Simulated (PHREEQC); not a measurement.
Solution (10 °C): 3.8 mmol/kgw HF, 0.063 mmol/kgw NH4F and 15 mmol/kgw H3PO4. It is in equilibrium with CO2 at log p = -1 (atm). Otherwise closed; pH follows from the charge balance.

Model: ion-association model, phreeqc.dat, run in PHREEQC.

Each row changes one thing in this solution. This is a speciation only: nothing precipitates in the calculation.

```json
[
 {"case": "as made", "pH": "2.11", "ionic strength (mol/kgw)": "0.00849", "H2PO4- (mol/kgw)": "0.00806", "H3PO4 (mol/kgw)": "0.00694", "HF (mol/kgw)": "0.00343", "F- (mol/kgw)": "0.000423"},
 {"case": "diluted 2-fold with water", "pH": "2.32", "ionic strength (mol/kgw)": "0.00517", "H2PO4- (mol/kgw)": "0.00486", "H3PO4 (mol/kgw)": "0.00264", "HF (mol/kgw)": "[?]", "F- (mol/kgw)": "0.000314"},
 {"case": "H3PO4 replaced by K2HPO4 at the same molality", "pH": "6.54", "ionic strength (mol/kgw)": "0.0336", "H2PO4- (mol/kgw)": "0.0113", "H3PO4 (mol/kgw)": "3.37e-7", "HF (mol/kgw)": "1.08e-6", "F- (mol/kgw)": "[?]"},
 {"case": "HF replaced by NaF at the same molality", "pH": "2.26", "ionic strength (mol/kgw)": "0.00989", "H2PO4- (mol/kgw)": "0.00932", "H3PO4 (mol/kgw)": "0.00568", "HF (mol/kgw)": "0.00328", "F- (mol/kgw)": "[?]"},
 {"case": "H3PO4 replaced by Na2HPO4 at the same molality", "pH": "6.54", "ionic strength (mol/kgw)": "[?]", "H2PO4- (mol/kgw)": "0.0113", "H3PO4 (mol/kgw)": "3.41e-7", "HF (mol/kgw)": "[?]", "F- (mol/kgw)": "0.00382"}
]
```

**Question.** Complete the blanks.

**Answer.** 
- diluted 2-fold with water, HF (mol/kgw): 0.00161
- H3PO4 replaced by K2HPO4 at the same molality, F- (mol/kgw): 0.00386
- HF replaced by NaF at the same molality, F- (mol/kgw): 0.000571
- H3PO4 replaced by Na2HPO4 at the same molality, ionic strength (mol/kgw): 0.0334
- H3PO4 replaced by Na2HPO4 at the same molality, HF (mol/kgw): 1.07e-6

Species that the database lacks are ignored. Away from 25 °C the constants follow the database's enthalpies or fits; those with neither stay at their 25 °C values.
